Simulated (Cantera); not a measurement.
Premixed flame

A freely propagating, adiabatic, planar premixed flame of C2H6 : O2 : N2 = 1 : 3.18 : 12 (molar parts), equivalence ratio 1.1, unburnt at 550 K and 100000 Pa; mixture-averaged transport, grid criteria slope 0.08 and curve 0.16, no radiation.

Cantera simulation using GRI-Mech 3.0 (53 species, 325 reactions); the numbers are that mechanism's predictions, not measurements. Burning velocities carry a grid error of a few per cent, more on coarse grids.

| z (mm) | T (K) | u (m/s) | x C2H6 | x O2 | x CO | x C2H | x H2 | x H2O2 |
|---|---|---|---|---|---|---|---|---|
| -0.892 | 550 | 1.20 | 0.0617 | 0.196 | 3.53e-6 | <1e-8 | 0.00117 | 3.67e-8 |
| -0.594 | 552 | 1.21 | 0.0616 | 0.196 | 6.91e-5 | <1e-8 | 0.00372 | 7.15e-7 |
| -0.446 | 559 | 1.23 | 0.0613 | 0.194 | 0.000297 | <1e-8 | 0.00664 | 3.00e-6 |
| -0.297 | 610 | 1.35 | 0.0598 | 0.189 | 0.00208 | <1e-8 | 0.0126 | 1.81e-5 |
| -0.149 | 988 | 2.25 | 0.0439 | 0.154 | 0.0182 | <1e-8 | 0.0228 | 6.36e-5 |
| -0.0743 | 1413 | 3.30 | 0.0193 | 0.110 | 0.0415 | 5.49e-8 | 0.0281 | 3.31e-5 |
| 0 | 1810 | 4.31 | 0.00136 | 0.0614 | 0.0673 | 2.83e-6 | 0.0287 | 1.99e-6 |
| 0.0743 | 1981 | 4.73 | 5.98e-6 | 0.0323 | 0.0713 | 2.77e-6 | 0.0232 | 3.41e-7 |
| 0.149 | 2026 | 4.82 | <1e-8 | 0.0210 | 0.0632 | 2.42e-7 | 0.0197 | 2.21e-7 |
| 0.297 | 2067 | 4.89 | <1e-8 | 0.0149 | 0.0523 | <1e-8 | 0.0190 | 1.92e-7 |
| 0.594 | 2118 | 4.99 | <1e-8 | 0.0123 | 0.0466 | <1e-8 | 0.0188 | 1.58e-7 |
| 1.19 | 2182 | 5.11 | <1e-8 | 0.0101 | 0.0442 | <1e-8 | 0.0176 | 1.24e-7 |
| 2.38 | 2254 | 5.26 | <1e-8 | 0.00768 | 0.0417 | <1e-8 | 0.0157 | 9.41e-8 |
x: mole fraction of selected species; z is measured from the peak of heat release.

```json
{
  "laminar_burning_velocity": "120 cm/s",
  "thermal_thickness": "0.297 mm",
  "peak x(CO)": "0.0725",
  "peak x(C2H)": "4.38e-6",
  "peak x(H2)": "0.0294",
  "peak x(H2O2)": "6.38e-5"
}
```
